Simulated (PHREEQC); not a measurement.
Part of a PHREEQC output (ion-association model, wateq4f.dat) (species under 1e-09 mol/kgw left out):

```
Initial solution 1.

-----------------------------Solution composition------------------------------

	Elements           Molality       Moles

	Ca                4.680e-03   4.680e-03
	Cl                3.390e-02   3.390e-02
	K                 5.280e-04   5.280e-04
	Mg                4.500e-03   4.500e-03
	Na                8.650e-02   8.650e-02
	S(6)              5.200e-02   5.200e-02
	Zn                9.640e-05   9.640e-05

----------------------------Description of solution----------------------------

                                       pH  =   2.490
                                       pe  =   8.300
                        Activity of water  =   0.997
                 Ionic strength (mol/kgw)  =   1.496e-01
                       Mass of water (kg)  =   1.000e+00
                 Total alkalinity (eq/kg)  =  -9.161e-03
                       Temperature (°C)  =  25.00
                  Electrical balance (eq)  =  -2.316e-02
 Percent error, 100*(Cat-|An|)/(Cat+|An|)  = -10.79
                               Iterations  =   8
                                  Total H  = 1.110216e+02
                                  Total O  = 5.571422e+01

----------------------------Distribution of species----------------------------

                                               Log       Log       Log    mole V
   Species          Molality    Activity  Molality  Activity     Gamma  cm³/mol

   H+              4.000e-03   3.236e-03    -2.398    -2.490    -0.092      0.00
   H2O             5.551e+01   9.970e-01     1.744    -0.001     0.000     18.07
Ca            4.680e-03
   Ca+2            2.546e-03   8.873e-04    -2.594    -3.052    -0.458     (0)
   CaSO4           2.080e-03   2.153e-03    -2.682    -2.667     0.015     (0)
   CaHSO4+         5.372e-05   4.081e-05    -4.270    -4.389    -0.119     (0)
Cl            3.390e-02
   Cl-             3.390e-02   2.488e-02    -1.470    -1.604    -0.134     (0)
   ZnCl+           1.343e-06   9.939e-07    -5.872    -6.003    -0.131     (0)
   ZnCl2           2.502e-08   2.589e-08    -7.602    -7.587     0.015     (0)
K             5.280e-04
   K+              4.879e-04   3.581e-04    -3.312    -3.446    -0.134     (0)
   KSO4-           4.006e-05   3.060e-05    -4.397    -4.514    -0.117     (0)
Mg            4.500e-03
   MgSO4           2.264e-03   2.343e-03    -2.645    -2.630     0.015     (0)
   Mg+2            2.236e-03   8.221e-04    -2.651    -3.085    -0.435     (0)
Na            8.650e-02
   Na+             8.156e-02   6.193e-02    -1.089    -1.208    -0.120     (0)
   NaSO4-          4.941e-03   3.774e-03    -2.306    -2.423    -0.117     (0)
S(6)          5.200e-02
   SO4-2           3.745e-02   1.216e-02    -1.427    -1.915    -0.489     (0)
   HSO4-           5.107e-03   3.825e-03    -2.292    -2.417    -0.126     (0)
   NaSO4-          4.941e-03   3.774e-03    -2.306    -2.423    -0.117     (0)
   MgSO4           2.264e-03   2.343e-03    -2.645    -2.630     0.015     (0)
   CaSO4           2.080e-03   2.153e-03    -2.682    -2.667     0.015     (0)
   CaHSO4+         5.372e-05   4.081e-05    -4.270    -4.389    -0.119     (0)
   ZnSO4           4.087e-05   4.230e-05    -4.389    -4.374     0.015     (0)
   KSO4-           4.006e-05   3.060e-05    -4.397    -4.514    -0.117     (0)
   Zn(SO4)2-2      1.255e-05   4.181e-06    -4.901    -5.379    -0.477     (0)
Zn            9.640e-05
   Zn+2            4.161e-05   1.484e-05    -4.381    -4.829    -0.448     (0)
   ZnSO4           4.087e-05   4.230e-05    -4.389    -4.374     0.015     (0)
   Zn(SO4)2-2      1.255e-05   4.181e-06    -4.901    -5.379    -0.477     (0)
   ZnCl+           1.343e-06   9.939e-07    -5.872    -6.003    -0.131     (0)
   ZnCl2           2.502e-08   2.589e-08    -7.602    -7.587     0.015     (0)

------------------------------Saturation indices-------------------------------

  Phase               SI** log IAP   log K(298 K,   1 atm)

  Bianchite        -4.99     -6.75   -1.76  ZnSO4:6H2O
  Brucite         -14.95      1.89   16.84  Mg(OH)2
  Epsomite         -2.87     -5.01   -2.14  MgSO4:7H2O
  Goslarite        -4.79     -6.75   -1.96  ZnSO4:7H2O
  Gypsum           -0.39     -4.97   -4.58  CaSO4:2H2O
  H2(g)           -21.58    -24.73   -3.15  H2
  H2O(g)           -1.51     -0.00    1.51  H2O
  Halite           -4.39     -2.81    1.58  NaCl
  Mirabilite       -3.23     -4.34   -1.11  Na2SO4:10H2O
  O2(g)           -40.03    -42.92   -2.89  O2
  Portlandite     -20.87      1.93   22.80  Ca(OH)2
  Thenardite       -4.15     -4.33   -0.18  Na2SO4
  Zincite(c)      -10.99      0.15   11.14  ZnO
  Zincosite        -9.75     -6.74    3.01  ZnSO4
  Zn(OH)2-a       -12.30      0.15   12.45  Zn(OH)2
  Zn(OH)2-b       -11.60      0.15   11.75  Zn(OH)2
  Zn(OH)2-c       -12.05      0.15   12.20  Zn(OH)2
  Zn(OH)2-e       -11.35      0.15   11.50  Zn(OH)2
  Zn(OH)2-g       -11.56      0.15   11.71  Zn(OH)2
  Zn2(OH)2SO4     -14.09     -6.59    7.50  Zn2(OH)2SO4
  Zn2(OH)3Cl      -19.00     -3.80   15.20  Zn2(OH)3Cl
  Zn3O(SO4)2      -32.36    -13.34   19.02  ZnO:2ZnSO4
  Zn4(OH)6SO4     -34.70     -6.30   28.40  Zn4(OH)6SO4
  Zn5(OH)8Cl2     -45.94     -7.44   38.50  Zn5(OH)8Cl2
  ZnCl2           -15.07     -8.04    7.03  ZnCl2
  ZnMetal         -47.19    -21.43   25.76  Zn
  ZnO(a)          -11.16      0.15   11.31  ZnO
  ZnSO4:H2O        -6.17     -6.74   -0.57  ZnSO4:H2O

**For a gas, SI = log10(fugacity). Fugacity = pressure * phi / 1 atm.
  For ideal gases, phi = 1.
```

**Question.** What share of the Zn does its main species hold, and what mean charge does dissolved Zn carry?

**Answer.** Zn+2 holds 43 % of the Zn; over all its species the charge per Zn is 0.62.

Precipitation was switched off in this run. Rows of some solids may be left out of the saturation table.
